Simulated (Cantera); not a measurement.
# Stirred combustor or abatement burner

A perfectly stirred reactor is fed with 6.61 % CH4, 8.79 % O2, 84.6 % N2, equivalence ratio 1.5, at 1.01 bar; it is adiabatic with a 725 K inlet, and is followed from long to short residence time, starting on the burning branch (τ in s: 0.48, 0.22, 0.096, 0.043, 0.019, 0.0087, 0.0039, 0.0017, 0.00078, 0.00035, 0.00016, 7e-05, 3.1e-05).

Cantera simulation using GRI-Mech 3.0 (53 species, 325 reactions); the numbers are that mechanism's predictions, not measurements.

```csv
τ (s),T (K),x CH4,x O2,x H,x CH2CO,x HCO,x H2O2
0.48,1566,0.00457,0.000954,2.49e-5,3.06e-5,5.36e-9,2.74e-9
0.22,1559,0.00473,0.00154,3.27e-5,4.45e-5,1.11e-8,5.11e-9
0.096,1546,0.00500,0.00257,4.34e-5,6.20e-5,2.59e-8,1.01e-8
0.043,1523,0.00559,0.00444,5.45e-5,8.40e-5,6.31e-8,2.09e-8
0.019,1460,0.00785,0.0100,5.28e-5,0.000147,1.84e-7,6.91e-8
0.0087,725,0.0661,0.0879,<1e-12,<1e-12,<1e-12,<1e-12
0.0039,725,0.0661,0.0879,<1e-12,<1e-12,<1e-12,<1e-12
0.0017,725,0.0661,0.0879,<1e-12,<1e-12,<1e-12,<1e-12
0.00078,725,0.0661,0.0879,<1e-12,<1e-12,<1e-12,<1e-12
0.00035,725,0.0661,0.0879,<1e-12,<1e-12,<1e-12,<1e-12
0.00016,725,0.0661,0.0879,<1e-12,<1e-12,<1e-12,<1e-12
7.0e-5,725,0.0661,0.0879,<1e-12,<1e-12,<1e-12,<1e-12
3.1e-5,725,0.0661,0.0879,<1e-12,<1e-12,<1e-12,<1e-12
```
x: mole fraction; the columns are a selection and need not sum to one.
